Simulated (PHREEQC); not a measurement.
0.18 g of hydrous ferric oxide (600 m²/g; 0.2 weak and 0.005 strong sites per Fe, Dzombak-Morel constants, diffuse double layer) in 1 kg of water with 0.005 mol/kgw of an inert sodium salt and 0.052 mmol/kgw CaCl2 and 0.0046 mmol/kgw CdCl2, at 25 °C; the pH is set by adding NaOH or the inert anion's acid. O2 is buffered at 0.21 atm. No CO2 enters from the air. Nothing may precipitate in this run.

The series has 13 steps of pH, from 3 to 11.

The numbers come from PHREEQC with the ion-association model, wateq4f.dat.

**Question.** Near which pH is half of the Ca sorbed, and on which side is more sorbed?

**Answer.** Near pH 8.8, with more sorbed at higher pH.

**Question.** Near which pH is half of the Cd sorbed, and on which side is more sorbed?

**Answer.** Near pH 6.5, with more sorbed at higher pH.

Species that the database lacks are ignored. The oxide is taken as insoluble; below pH 4 it would dissolve.
